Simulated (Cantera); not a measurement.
Input: 1 mol CO, 1.5 mol NH3, 38 mol H2, held at 1.00 bar.

These are equilibrium values from Cantera (NASA tables, ideal gas, pure condensed phases), not measurements of a reactor. Candidate condensed phases: C, C6H6, C7H8, C8H18, H2O; 136 gas species. Equilibrium is a limit: real reactors are often held back by kinetics, nucleation or transport.

log p: log10 of the partial pressure in bar; nothing condenses.

```tsv
T (°C)	log p H2	log p CO	log p N2	log p CH4	log p H2O
827	-0.02	-1.77	-1.74	-2.16	-2.17
902	-0.02	-1.69	-1.75	-2.46	-2.47
977	-0.02	-1.66	-1.75	?	?
1052	-0.02	-1.64	-1.75	-3.01	-3.01
1127	-0.02	-1.63	-1.75	-3.24	-3.24
1202	-0.02	-1.63	-1.75	-3.46	-3.45
1277	-0.02	-1.63	-1.75	-3.67	-3.63
1352	-0.02	-1.63	-1.75	-3.87	-3.77
1427	-0.02	-1.63	-1.75	-4.07	-3.89
1502	-0.02	-1.63	-1.75	?	?
1577	-0.02	-1.63	-1.75	-4.48	-4.03
1652	-0.02	-1.62	-1.75	-4.69	-4.07
1727	-0.02	-1.63	-1.75	-4.89	-4.09
1802	-0.02	-1.63	-1.75	-5.09	-4.10
```

Question: Complete the blanks.

Answer: 
- 1502, log p CH4: -4.27
- 1502, log p H2O: -3.98
- 977, log p CH4: -2.74
- 977, log p H2O: -2.75
